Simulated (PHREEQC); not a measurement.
PHREEQC input (Pitzer model, pitzer.dat):

```
SOLUTION 1
  temp 25
  units mmol/kgw
  pH 7 charge
  Cl 11.4
  Ba 5.7
END
```

Output (species under 1e-12 mol/kgw left out):

```
Initial solution 1.

-----------------------------Solution composition------------------------------

	Elements           Molality       Moles

	Ba                5.700e-03   5.700e-03
	Cl                1.140e-02   1.140e-02

----------------------------Description of solution----------------------------

                                       pH  =   6.998      Charge balance
                                       pe  =   4.000
    Specific Conductance (µS/cm,  25°C)  = 1402
                        Density (g/cm³)  =   0.99809
                               Volume (L)  =   1.00310
                        Activity of water  =   1.000
                 Ionic strength (mol/kgw)  =   1.710e-02
                       Mass of water (kg)  =   1.000e+00
                 Total alkalinity (eq/kg)  =   1.457e-20
                       Temperature (°C)  =  25.00
                  Electrical balance (eq)  =   2.255e-14
 Percent error, 100*(Cat-|An|)/(Cat+|An|)  =   0.00
                               Iterations  =   4
                         Gamma iterations  =   2
                      Osmotic coefficient  =   0.91952
                         Density of water  =   0.99704
                                  Total H  = 1.110124e+02
                                  Total O  = 5.550622e+01

----------------------------Distribution of species----------------------------

                                                    MacInnes  MacInnes
                                MacInnes       Log       Log       Log    mole V
   Species          Molality    Activity  Molality  Activity     Gamma  cm³/mol

   OH-             1.149e-07   1.007e-07    -6.940    -6.997    -0.057     -4.00
   H+              1.149e-07   1.005e-07    -6.940    -6.998    -0.059      0.00
   H2O             5.551e+01   9.997e-01     1.744    -0.000     0.000     18.07
Ba            5.700e-03
   Ba+2            5.700e-03   3.377e-03    -2.244    -2.471    -0.227    -12.44
Cl            1.140e-02
   Cl-             1.140e-02   9.993e-03    -1.943    -2.000    -0.057     18.17

------------------------------Saturation indices-------------------------------

  Phase               SI** log IAP   log K(298 K,   1 atm)

  H2O(g)           -1.50     -0.00    1.50  H2O

**For a gas, SI = log10(fugacity). Fugacity = pressure * phi / 1 atm.
  For ideal gases, phi = 1.
```

No solid was allowed to form. Rows of some solids may be left out of the saturation table. The pe isn't typed and stays at its default of 4, so the indices of metals, sulfur and redox gases mean little.
